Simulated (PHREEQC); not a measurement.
Part of a PHREEQC output (ion-association model, phreeqc.dat) (species under 1e-09 mol/kgw left out):

```
Initial solution 1.

-----------------------------Solution composition------------------------------

	Elements           Molality       Moles

	N(5)              3.500e-02   3.500e-02
	P                 1.800e-01   1.800e-01

----------------------------Description of solution----------------------------

                                       pH  =   1.354      Charge balance
                                       pe  =   4.000
    Specific Conductance (µS/cm,  80°C)  = 46295
                        Density (g/cm³)  =   0.98186
                               Volume (L)  =   1.03869
                        Activity of water  =   0.995
                 Ionic strength (mol/kgw)  =   5.290e-02
                       Mass of water (kg)  =   1.000e+00
                 Total alkalinity (eq/kg)  =  -2.150e-01
                       Temperature (°C)  =  80.00
                  Electrical balance (eq)  =  -8.667e-16
 Percent error, 100*(Cat-|An|)/(Cat+|An|)  =  -0.00
                               Iterations  =  11
                                  Total H  = 1.115874e+02
                                  Total O  = 5.633122e+01

----------------------------Distribution of species----------------------------

                                               Log       Log       Log    mole V
   Species          Molality    Activity  Molality  Activity     Gamma  cm³/mol

   H+              5.290e-02   4.428e-02    -1.277    -1.354    -0.077      0.00
   H2O             5.551e+01   9.954e-01     1.744    -0.002     0.000     18.54
N(5)          3.500e-02
   NO3-            3.500e-02   2.739e-02    -1.456    -1.562    -0.107     32.39
P             1.800e-01
   H3PO4           1.621e-01   1.641e-01    -0.790    -0.785     0.005     49.08
   H2PO4-          1.790e-02   1.447e-02    -1.747    -1.840    -0.093     31.75
   HPO4-2          6.289e-08   2.632e-08    -7.201    -7.580    -0.378      3.98

------------------------------Saturation indices-------------------------------

  Phase               SI** log IAP   log K(353 K,   1 atm)

  H2(g)           -10.93    -14.06   -3.13  H2
  H2O(g)           -0.34     -0.00    0.33  H2O
  O2(g)           -46.18    -49.28   -3.11  O2

**For a gas, SI = log10(fugacity). Fugacity = pressure * phi / 1 atm.
  For ideal gases, phi = 1.
```

Task: What share of the P does its main species hold, and what mean charge does dissolved P carry?

Result: H3PO4 holds 90 % of the P; over all its species the charge per P is -0.10.

This is a speciation only: nothing precipitates in the calculation. Complexes and solids missing from the database can't appear. Away from 25 °C the constants follow the database's enthalpies or fits; those with neither stay at their 25 °C values. Rows of some solids may be left out of the saturation table. The pe isn't typed and stays at its default of 4, so the indices of metals, sulfur and redox gases mean little. Solids whose constants lack an enthalpy keep their 25 °C log K in the table.
